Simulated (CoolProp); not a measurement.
A single-stage vapour-compression cycle with the fluid: evaporating at 245.15 K (dew point), condensing at 272.15 K (bubble point), superheat 8 K, subcooling 5 K, compressor efficiency 0.85, no pressure losses. The same conditions are run with several fluids, on thermodynamics alone (safety and materials aside).

Values from CoolProp's reference Helmholtz-energy equation of state of each fluid (R1234ze(E): Thol 2016; cis-2-butene: Lemmon 2005; isobutene: Lemmon 2005; c-C4F8 (RC318): Platzer 1990; R124: de Vries 1995; CH3F (R41): Lemmon 2006). The equations of Platzer and Polt are older, rougher fits.

| fluid | cooling COP | pressure ratio | discharge temperature (K) | refrigerating effect (kJ/kg) | volumetric capacity (kJ/m³) |
|---|---|---|---|---|---|
| R1234ze(E) | 7.20 | 3.10 | 286.1 | 179 | 670 |
| cis-2-butene | 7.26 | 3.36 | 296.2 | 408 | 277 |
| isobutene | 7.26 | 3.10 | 290.1 | 374 | 418 |
| c-C4F8 (RC318) | 7.14 | 3.36 | 275.6 | 108 | 384 |
| R124 | 7.22 | 3.20 | 287.0 | 155 | 506 |
| CH3F (R41) | 6.55 | 2.26 | 311.9 | 363 | 6010 |
